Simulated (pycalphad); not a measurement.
All values are pycalphad results on the COST 507 light-alloy database (1999) (1 atm), not direct measurements. No gas phase is included, though pure Mn would boil below 2077 °C. These are 1990s assessments: newer ones move some temperatures and phases. Diffusion is slow at the low end, where real alloys seldom reach equilibrium.

Molar enthalpy of Si-0.95Mn (at.%) in equilibrium (SER reference):

| T (°C) | H (kJ/mol) | phases |
|---|---|---|
| 2077 | 103.55 | liquid |
| 1977 | 100.81 | liquid |
| 1877 | 98.08 | liquid |
| 1777 | 95.34 | liquid |
| 1677 | 92.60 | liquid |
| 1577 | 89.86 | liquid |
| 1477 | 87.12 | liquid |
| 1427 | 85.75 | liquid |
| 1377 | 40.86 | diamond (Si) + liquid |
| 1277 | 33.28 | diamond (Si) + liquid |
| 1177 | 29.82 | diamond (Si) + liquid |
| 1127 | 27.27 | diamond (Si) + MN11SI19 |
| 1077 | 25.87 | diamond (Si) + MN11SI19 |
| 977 | 23.11 | diamond (Si) + MN11SI19 |
| 877 | 20.39 | diamond (Si) + MN11SI19 |
| 777 | 17.72 | diamond (Si) + MN11SI19 |
| 677 | 15.09 | diamond (Si) + MN11SI19 |
| 577 | 12.51 | diamond (Si) + MN11SI19 |
| 477 | 9.98 | diamond (Si) + MN11SI19 |
| 377 | 7.51 | diamond (Si) + MN11SI19 |
| 277 | 5.10 | diamond (Si) + MN11SI19 |

Cooling from 1427 °C to 1127 °C, across the freezing range, releases 58.5 kJ/mol, or 2060 J/g. The slope is 27 J/(mol K) in the liquid and 28 J/(mol K) just below the solidus, where it includes any heat of precipitation. Liquidus 1409 °C, solidus 1144 °C. Changes were sought between steps of 50 K, so a narrower field can be missed.

Database names, with the compositions (at.%) that they take in these runs: MN11SI19: Si 63 Mn 37.
